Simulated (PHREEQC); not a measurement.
Dissolve 0.0015 mol/kgw Cu(NO3)2, 0.0005 mol/kgw H2SO4 and 0.0001 mol/kgw H3BO3 at 25 °C. Closed to the air; pH follows from the charge balance.

Computed with PHREEQC (ion-association model, wateq4f.dat).

Question: Give the saturation index SI = log(IAP/K) of Cu(OH)2 (Cu(OH)2), Chalcanthite (CuSO4:5H2O), before anything precipitates. Which could form?

Answer: Cu(OH)2 -5.53; Chalcanthite -3.86. All of them are undersaturated. (pH 3.04.)

A positive SI says that a solid can form, not how fast.
